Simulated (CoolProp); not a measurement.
A simple Rankine cycle with R1234yf: condensing at 294.15 K, boiler at 2.02 MPa, turbine inlet 409 K, turbine efficiency 0.75, pump efficiency 0.8, no recuperator. Each further row changes one setting.

The numbers come from the reference Helmholtz-energy equation of state, Lemmon 2022 in CoolProp.

```csv
case,thermal efficiency (%),net work (kJ/kg),heat in (kJ/kg),turbine exit temperature (K),volume ratio over the turbine
as stated,8.3,21.2,255,376.5,3.40
condensing temperature 286.15 K,9.6,25.6,266,371.0,4.30
boiler pressure 1.41 MPa,6.0,15.8,261,387.5,2.32
turbine efficiency 0.65,7.1,18.1,255,379.3,3.43
```
